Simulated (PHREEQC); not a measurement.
NaOH is added in steps, without added water, to 1 kg of water holding 0.00045 mol/kgw Na2HAsO4 and 0.02 mol/kgw CuSO4, at 25 °C. O2 is buffered at 0.21 atm. The system is closed to CO2. No solid was allowed to form.

Base run: PHREEQC, ion-association model, wateq4f.dat. Each further column changes one thing. The table gives H2AsO4- (mol/kgw).

```tsv
NaOH added (mol)	base	Davies equation for every ion	Debye-Hückel limiting law	metal-ligand complexes left out	all activity coefficients set to 1
0	0.000436	0.000436	0.000431	0.000439	0.000441
0.009062	0.000352	0.000350	0.000327	0.000378	0.000374
0.01631	0.000239	0.000236	0.000204	0.000278	0.000282
0.02538	7.39e-5	7.36e-5	5.28e-5	7.71e-5	0.000145
0.03263	2.98e-5	2.97e-5	2.06e-5	2.98e-5	7.27e-5
0.04169	1.93e-8	1.90e-8	1.45e-8	1.91e-8	3.53e-8
0.04894	1.19e-9	1.16e-9	7.33e-10	1.17e-9	3.21e-9
0.058	3.19e-10	3.10e-10	1.81e-10	3.13e-10	9.87e-10
```

In at least one series the solution becomes supersaturated in solids that the run did not let form, among them Tenorite, Brochantite, Antlerite, Cu3(AsO4)2:6w. The database has no arsenate complexes of Cu. The database's constant for dissolved Cu(OH)2 is higher than later reviews accept.
